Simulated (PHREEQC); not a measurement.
Predominance of Ag at 25 °C: total Ag 2e-05 mol/kgw, in an inert sodium salt; pH is set by adding NaOH or an inert acid, and the ionic strength runs from 0.010 to 0.15 mol/kgw over the map. No CO2 enters from the air. The second axis is pe, inside the stability field of water, with full redox equilibrium. Only these solids could form: Ag2O, AgMetal.  Each point names the form that holds most of the Ag.

Computed with PHREEQC (ion-association model, wateq4f.dat).

### Question
Which form predominates at each of these points? (1) pH 2, pe 11 (Eh 0.65 V); (2) pH 11, pe -1 (Eh -0.06 V); (3) pH 5, pe 12 (Eh 0.71 V); (4) pH 10, pe 1 (Eh 0.06 V).

### Answer
(1) Ag+; (2) AgMetal (solid); (3) Ag+; (4) AgMetal (solid).

Phases and species missing from the database can't appear, and slow reactions may keep a real system off this map.
